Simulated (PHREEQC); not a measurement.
Make-up at 25 °C: 0.0022 mol/kgw K3PO4 and 0.001 mol/kgw (CH3)4NF. Closed to the air; pH follows from the charge balance.

Equilibrium calculation in PHREEQC: ion-association model, phreeqc.dat.

Each row changes one thing in this solution. No solid was allowed to form.

```
case                                              pH  ionic strength (mol/kgw)
---------------------------------------------  -----  ------------------------
as made                                        11.24                    0.0103
K3PO4 from 0.0022 to 0.0044 mol/kgw              ___                       ___
K3PO4 from 0.0022 to 0.00022 mol/kgw           10.31                       ___
K3PO4 left out                                  7.19                   0.00100
K3PO4 replaced by Na3PO4 at the same molality  11.24                    0.0103
K3PO4 replaced by K2CO3 at the same molality     ___                   0.00705
(CH3)4NF from 0.001 to 0.002 mol/kgw             ___                    0.0113
```

Q: Some entries are withheld; supply them.

A: 
- K3PO4 from 0.0022 to 0.0044 mol/kgw, pH: 11.47
- K3PO4 from 0.0022 to 0.0044 mol/kgw, ionic strength (mol/kgw): 0.0204
- K3PO4 from 0.0022 to 0.00022 mol/kgw, ionic strength (mol/kgw): 0.00188
- K3PO4 replaced by K2CO3 at the same molality, pH: 10.70
- (CH3)4NF from 0.001 to 0.002 mol/kgw, pH: 11.23

(CH3)4N+ isn't in the database: it is added as a free cation with an ion size of 4 Å.
